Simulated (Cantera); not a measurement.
An isothermal, constant-pressure homogeneous reactor starts with 2.70 % C2H6, 0.954 % O2, 96.3 % N2, equivalence ratio 9.9, at 1325 K and 1.10 bar.

Detailed kinetics in Cantera: GRI-Mech 3.0 (53 species, 325 reactions). GRI-Mech 3.0 stops at C3 and has no aromatics, soot or wall deposition, so with more carbon than oxygen in the feed, carbon stays in small species such as C2H2 where larger ones or solid carbon would form.

x: mole fraction; the columns are a selection and need not sum to one.

```
t (s)         x C2H6        x O2       x CH3        x H2       x HO2       x H2O      x CH2O
--------  ----------  ----------  ----------  ----------  ----------  ----------  ----------
2.00e-6       0.0270     0.00954     2.53e-6     4.12e-9    3.38e-10    3.13e-10    3.12e-10
2.00e-5       0.0270     0.00954     2.31e-5     2.63e-6     2.23e-7     1.38e-7     3.90e-8
0.000200      0.0255     0.00941     9.65e-5     0.00110     1.90e-5    0.000124     5.83e-5
0.00200   (withheld)  (withheld)  (withheld)  (withheld)  (withheld)  (withheld)  (withheld)
0.0200       4.55e-5    0.000218     1.09e-5      0.0349     7.01e-8     0.00622     6.20e-6
0.200        5.51e-6     2.04e-5     1.98e-6      0.0390     1.84e-9     0.00627     2.91e-7
2.00         2.12e-6  (withheld)     1.09e-6      0.0401    2.65e-12     0.00621  (withheld)
20.0         2.16e-6      <1e-12     1.11e-6      0.0401      <1e-12     0.00584     1.38e-9
200          2.29e-6      <1e-12     1.20e-6      0.0402      <1e-12     0.00472     1.30e-9
```

### Question
Fill in the missing entries.

### Answer

- 0.00200, x C2H6: 0.00428
- 0.00200, x O2: 0.00450
- 0.00200, x CH3: 0.000135
- 0.00200, x H2: 0.0214
- 0.00200, x HO2: 9.98e-6
- 0.00200, x H2O: 0.00409
- 0.00200, x CH2O: 0.000315
- 2.00, x O2: 4.95e-8
- 2.00, x CH2O: 1.89e-9
